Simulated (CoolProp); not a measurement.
The fluid at 298.15 K and 16.1 MPa (liquid) is heated at constant pressure to 342.5 K. The same conditions are run with several fluids, on thermodynamics alone (safety and materials aside).

Values from CoolProp's reference Helmholtz-energy equation of state of each fluid (propylene: Lemmon 2013; n-decane: Lemmon 2006; cyclopentane: Gedanitz 2015; isobutene: Lemmon 2005; R1234yf: Lemmon 2022).

Question: Rank propylene, n-decane, cyclopentane, isobutene, R1234yf by heat (kJ/kg), highest first.

Answer: propylene (111), isobutene (105), n-decane (100), cyclopentane (83.5), R1234yf (58.8)

```
fluid         final density (kg/m³)
------------  ---------------------
propylene                       484
n-decane                        707
cyclopentane                    715
isobutene                       566
R1234yf                        1050
```
